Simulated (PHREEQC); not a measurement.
Consider water at 25 °C with 0.0255 mol/kgw MgCl2, 0.0016 mol/kgw Na2SO4 and 0.00044 mol/kgw H4SiO4. Closed to the air; pH follows from the charge balance.

All values are PHREEQC results (ion-association model, wateq4f.dat), not measurements.

Q: Give the saturation index SI = log(IAP/K) of SiO2(a) (SiO2), Quartz (SiO2), Brucite (Mg(OH)2), Epsomite (MgSO4:7H2O), Chalcedony (SiO2), Halite (NaCl), before anything precipitates. Which could form?

A: SiO2(a) -0.64; Quartz +0.63; Brucite -5.88; Epsomite -3.33; Chalcedony +0.20; Halite -5.58. Supersaturated: Quartz, Chalcedony. (pH 6.47.)

A positive SI says that a solid can form, not how fast.
